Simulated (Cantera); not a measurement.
A perfectly stirred reactor is fed with 3.13 % C₂H₆, 14.0 % O₂, 82.9 % N₂, equivalence ratio 0.78, at 35000 Pa; it is adiabatic with a 350 K inlet, and is followed from long to short residence time, starting on the burning branch (τ in s: 0.44, 0.15, 0.054, 0.019, 0.0065, 0.0023, 0.00078, 0.00027, 9.5e-05, 3.3e-05, 1.1e-05).

Computed with Cantera and GRI-Mech 3.0 (53 species, 325 reactions).

x: mole fraction; the columns are a selection and need not sum to one.

```tsv
τ (s)	T (K)	x C₂H₆	x O₂	x NO	x CH₂	x C₂H₂	x N₂O	x H₂O
0.44	1611	1.12e-6	0.0303	1.12e-5	2.42e-8	1.17e-6	1.85e-7	0.0915
0.15	1600	2.26e-6	0.0307	1.00e-5	6.59e-8	1.35e-6	1.55e-7	0.0909
0.054	1584	4.46e-6	0.0312	1.00e-5	1.57e-7	1.45e-6	1.26e-7	0.0901
0.019	1558	[?]	0.0322	1.00e-5	[?]	1.49e-6	[?]	0.0888
0.0065	1518	2.14e-5	0.0339	8.56e-6	6.99e-7	1.61e-6	8.20e-8	0.0872
0.0023	1458	[?]	[?]	[?]	[?]	[?]	[?]	0.0854
0.00078	350	0.0313	0.140	<1e-12	<1e-12	<1e-12	<1e-12	<1e-12
0.00027	350	0.0313	0.140	<1e-12	<1e-12	<1e-12	<1e-12	<1e-12
9.5e-5	350	0.0313	0.140	<1e-12	<1e-12	<1e-12	<1e-12	<1e-12
3.3e-5	350	0.0313	0.140	<1e-12	<1e-12	<1e-12	<1e-12	<1e-12
1.1e-5	350	0.0313	0.140	<1e-12	<1e-12	<1e-12	<1e-12	<1e-12
```

Problem. What belongs in the gaps?

Solution. 
- 0.019, x C₂H₆: 9.26e-6
- 0.019, x CH₂: 3.40e-7
- 0.019, x N₂O: 1.02e-7
- 0.0023, x C₂H₆: 5.99e-5
- 0.0023, x O₂: 0.0374
- 0.0023, x NO: 5.29e-6
- 0.0023, x CH₂: 1.52e-6
- 0.0023, x C₂H₂: 2.32e-6
- 0.0023, x N₂O: 6.57e-8
